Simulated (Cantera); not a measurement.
Input (Python, Cantera) and output of one run.

```python
import numpy as np
import cantera as ct

gas_names = """
    C CCL CCL2 CCL3 CCL4 CH CHCL CHCL3 CH2 CH2CL2 CH3 CH3CL CH4 C2 C2CL2 C2CL4 C2CL6 C2H C2HCL
    C2H2,acetylene C2H2,vinylidene C2H3,vinyl C2H4 C2H5 C2H6 C3 C3H3,propargyl C3H4,allene C3H4,propyne
    C3H4,cyclo- C3H5,allyl C3H6,propylene C3H6,cyclo- C3H7,n-propyl C3H7,i-propyl C3H8 C4 C4H2
    C4H4,1,3-cyclo- C4H6,butadiene C4H6,2-butyne C4H6,cyclo- C4H8,1-butene C4H8,cis2-buten
    C4H8,tr2-butene C4H8,isobutene C4H8,cyclo- C4H9,n-butyl C4H9,i-butyl C4H9,s-butyl C4H9,t-butyl
    C4H10,isobutane C4H10,n-butane C5 C5H6,1,3cyclo- C5H8,cyclo- C5H10,1-pentene C5H10,cyclo-
    C5H11,pentyl C5H11,t-pentyl C5H12,n-pentane C5H12,i-pentane CH3C(CH3)2CH3 C6H2 C6H5,phenyl C6H6
    C6H10,cyclo- C6H12,1-hexene C6H12,cyclo- C6H13,n-hexyl C7H7,benzyl C7H8 C7H14,1-heptene
    C7H15,n-heptyl C7H16,n-heptane C8H8,styrene C8H10,ethylbenz C8H16,1-octene C8H17,n-octyl
    C8H18,isooctane C8H18,n-octane C9H19,n-nonyl C10H8,naphthale C10H21,n-decyl C12H9,o-bipheny
    C12H10,bipheny CL CL2 H HCL H2 Si SiC SiC2 SiC4H12 SiCL SiCL2 SiCL3 SiCL4 SiH SiHCL3 SiH2 SiH2CL2
    SiH3 SiH3CL SiH4 Si2 Si2C Si3
""".split()
cond_names = """
    C(gr) C6H6(L) C7H8(L) C8H18(L),n-octa Si(cr) Si(L) SiC(b)
""".split()


def load(file, names, dense=False):
    # The tables refer to 1 bar. Condensed volumes are neglected.
    table = {s.name: s for s in ct.Species.list_from_file(file)}
    out = []
    for n in names:
        d = dict(table[n].input_data)
        d["thermo"] = dict(d["thermo"], **{"reference-pressure": 1e5})
        if dense:
            d["equation-of-state"] = {"model": "constant-volume", "density": "1e6 g/cm^3"}
        out.append(ct.Species.from_dict(d))
    return out


gas = ct.Solution(thermo="ideal-gas", species=load("nasa_gas.yaml", gas_names))
cond = {s.name: ct.Solution(thermo="fixed-stoichiometry", species=[s], name=s.name)
        for s in load("nasa_condensed.yaml", cond_names, dense=True)}
atoms = {
    'CH3SiCl3': {'C': 1, 'H': 3, 'Si': 1, 'CL': 3},
    'C2H2': {'C': 2, 'H': 2},
    'H2': {'H': 2},
}
top_T = {'C(gr)': 4500, 'SiC(b)': 3050}  # K; cautious upper limits of use, not melting points


def equilibrate(T, P, feed):
    n = {}
    for name, mol in feed.items():
        for a, k in atoms[name].items():
            n[a] = n.get(a, 0.0) + k * mol
    gas.TPX = T, P, n
    mass = sum(n.values()) * gas.mean_molecular_weight
    gas.equilibrate("TP")
    valid = [c for c in cond.values() if c.min_temp <= T <= top_T.get(c.name, c.max_temp)]
    mix = ct.Mixture([(gas, mass / gas.mean_molecular_weight)] + [(c, 0.0) for c in valid])
    mix.T, mix.P = T, P
    mix.equilibrate("TP", solver="vcs", rtol=1e-11, max_steps=5000)
    return mix


results = []
feed = {'CH3SiCl3': 1, 'C2H2': 0.52, 'H2': 100}  # mol
P = 10000  # Pa
for T in [1225, 1325, 1425, 1525, 1625, 1725, 1825, 1925, 2025, 2125, 2225, 2325, 2425, 2525]:
    mix = equilibrate(T, P, feed)
    results.append((T, P, feed, dict(zip(mix.species_names, mix.species_moles))))
    x = sorted(zip(gas.X, gas.species_names), reverse=True)
    print(f"T = {T:g} K  P = {P:g} Pa  gas = {mix.phase_moles(0):.4g} mol")
    print("   x: " + "  ".join(f"{s} {v:.3e}" for v, s in x if v > 0.0001))
    print("   condensed (mol): " + ("  ".join(f"{mix.phase(i).name} {mix.phase_moles(i):.4g}"
          for i in range(1, mix.n_phases) if mix.phase_moles(i) > 1e-12) or "none"))
```

Output:

```
T = 1225 K  P = 10000 Pa  gas = 103.4 mol
   x: H2 9.698e-01  HCL 2.899e-02  CH4 1.235e-03
   condensed (mol): C(gr) 0.9131  SiC(b) 0.9992
T = 1325 K  P = 10000 Pa  gas = 103.5 mol
   x: H2 9.704e-01  HCL 2.898e-02  CH4 6.322e-04
   condensed (mol): C(gr) 0.9754  SiC(b) 0.999
T = 1425 K  P = 10000 Pa  gas = 103.5 mol
   x: H2 9.706e-01  HCL 2.896e-02  CH4 3.550e-04
   condensed (mol): C(gr) 1.004  SiC(b) 0.9985
T = 1525 K  P = 10000 Pa  gas = 103.5 mol
   x: H2 9.707e-01  HCL 2.894e-02  CH4 2.150e-04
   condensed (mol): C(gr) 1.018  SiC(b) 0.9976
T = 1625 K  P = 10000 Pa  gas = 103.5 mol
   x: H2 9.707e-01  HCL 2.891e-02  H 2.198e-04  CH4 1.385e-04
   condensed (mol): C(gr) 1.022  SiC(b) 0.9964
T = 1725 K  P = 10000 Pa  gas = 103.5 mol
   x: H2 9.703e-01  HCL 2.886e-02  H 5.785e-04
   condensed (mol): C(gr) 1.017  SiC(b) 0.9947
T = 1825 K  P = 10000 Pa  gas = 103.6 mol
   x: H2 9.695e-01  HCL 2.879e-02  H 1.371e-03  C2H2,acetylene 2.082e-04
   condensed (mol): C(gr) 0.9972  SiC(b) 0.9925
T = 1925 K  P = 10000 Pa  gas = 103.7 mol
   x: H2 9.677e-01  HCL 2.868e-02  H 2.974e-03  C2H2,acetylene 4.431e-04
   condensed (mol): C(gr) 0.9536  SiC(b) 0.9889
T = 2025 K  P = 10000 Pa  gas = 103.8 mol
   x: H2 9.643e-01  HCL 2.851e-02  H 5.976e-03  C2H2,acetylene 8.726e-04  CL 1.312e-04  SiCL2 1.178e-04
   condensed (mol): C(gr) 0.8723  SiC(b) 0.9814
T = 2125 K  P = 10000 Pa  gas = 104.1 mol
   x: H2 9.582e-01  HCL 2.825e-02  H 1.124e-02  C2H2,acetylene 1.606e-03  CL 2.431e-04  Si 1.470e-04  SiCL2 1.470e-04
   condensed (mol): C(gr) 0.7379  SiC(b) 0.9603
T = 2225 K  P = 10000 Pa  gas = 104.7 mol
   x: H2 9.480e-01  HCL 2.783e-02  H 1.994e-02  C2H2,acetylene 2.781e-03  Si 5.422e-04  CL 4.248e-04  SiCL2 1.779e-04
   condensed (mol): C(gr) 0.5425  SiC(b) 0.8942
T = 2325 K  P = 10000 Pa  gas = 105.6 mol
   x: H2 9.311e-01  H 3.357e-02  HCL 2.717e-02  C2H2,acetylene 4.553e-03  Si 1.784e-03  CL 7.036e-04  SiC2 2.683e-04  SiCL2 2.089e-04  SiH 1.914e-04  Si2C 1.566e-04  SiCL 1.225e-04
   condensed (mol): C(gr) 0.3098  SiC(b) 0.6859
T = 2425 K  P = 10000 Pa  gas = 107.3 mol
   x: H2 9.036e-01  H 5.380e-02  HCL 2.613e-02  C2H2,acetylene 7.056e-03  Si 5.316e-03  CL 1.107e-03  SiC2 1.103e-03  Si2C 6.228e-04  SiH 4.748e-04  SiCL 2.526e-04  SiCL2 2.367e-04  SiH2 1.397e-04
   condensed (mol): C(gr) 0.1484  SiC(b) 0.05355
T = 2525 K  P = 10000 Pa  gas = 109 mol
   x: H2 8.734e-01  H 8.285e-02  HCL 2.537e-02  C2H2,acetylene 7.748e-03  Si 6.238e-03  CL 1.697e-03  SiC2 1.284e-03  SiH 4.692e-04  Si2C 3.515e-04  SiCL 2.132e-04  SiCL2 1.162e-04  SiH2 1.066e-04
   condensed (mol): none
```

Cantera equilibrium calculation (NASA polynomials, part measured and part estimated; ideal gas, pure solids and liquids). The feed counts by its element totals alone. The tables' values for SiCl are old estimates; treat these amounts as uncertain. Gases not in the tables: Si2H6 and higher silanes.
